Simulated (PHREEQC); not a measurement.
PHREEQC input (ion-association model, wateq4f.dat):

```
SOLUTION 1
  temp 25
  units mol/kgw
  pH 7 charge
  As(5) 0.056
  S(6) 0.210038
  Na 0.42
END
```

Output (species under 1e-08 mol/kgw left out):

```
Initial solution 1.

-----------------------------Solution composition------------------------------

	Elements           Molality       Moles

	As(5)             5.600e-02   5.600e-02
	Na                4.200e-01   4.200e-01
	S(6)              2.100e-01   2.100e-01

----------------------------Description of solution----------------------------

                                       pH  =   2.225      Charge balance
                                       pe  =   4.000
                        Activity of water  =   0.989
                 Ionic strength (mol/kgw)  =   5.104e-01
                       Mass of water (kg)  =   1.000e+00
                 Total alkalinity (eq/kg)  =  -5.608e-02
                       Temperature (°C)  =  25.00
                  Electrical balance (eq)  =  -1.005e-14
 Percent error, 100*(Cat-|An|)/(Cat+|An|)  =  -0.00
                               Iterations  =   9
                                  Total H  = 1.111805e+02
                                  Total O  = 5.657037e+01

----------------------------Distribution of species----------------------------

                                               Log       Log       Log    mole V
   Species          Molality    Activity  Molality  Activity     Gamma  cm³/mol

   H+              7.796e-03   5.954e-03    -2.108    -2.225    -0.117      0.00
   H2O             5.551e+01   9.891e-01     1.744    -0.005     0.000     18.07
As(5)         5.600e-02
   H2AsO4-         3.155e-02   2.315e-02    -1.501    -1.635    -0.134     (0)
   H3AsO4          2.445e-02   2.750e-02    -1.612    -1.561     0.051     (0)
   HAsO4-2         9.279e-07   2.690e-07    -6.032    -6.570    -0.538     (0)
Na            4.200e-01
   Na+             3.682e-01   2.609e-01    -0.434    -0.584    -0.150     (0)
   NaSO4-          5.182e-02   3.579e-02    -1.286    -1.446    -0.161     (0)
S(6)          2.100e-01
   SO4-2           1.344e-01   2.738e-02    -0.872    -1.563    -0.691     (0)
   NaSO4-          5.182e-02   3.579e-02    -1.286    -1.446    -0.161     (0)
   HSO4-           2.383e-02   1.585e-02    -1.623    -1.800    -0.177     (0)

------------------------------Saturation indices-------------------------------

  Phase               SI** log IAP   log K(298 K,   1 atm)

  As2O5(cr)       -11.34     -3.11    8.23  As2O5
  H2(g)           -12.45    -15.60   -3.15  H2
  H2O(g)           -1.51     -0.00    1.51  H2O
  Mirabilite       -1.66     -2.78   -1.11  Na2SO4:10H2O
  O2(g)           -58.30    -61.19   -2.89  O2
  Thenardite       -2.55     -2.73   -0.18  Na2SO4

**For a gas, SI = log10(fugacity). Fugacity = pressure * phi / 1 atm.
  For ideal gases, phi = 1.
```

Precipitation was switched off in this run. Species that the database lacks are ignored. Rows of some solids may be left out of the saturation table. The pe isn't typed and stays at its default of 4, so the indices of metals, sulfur and redox gases mean little.
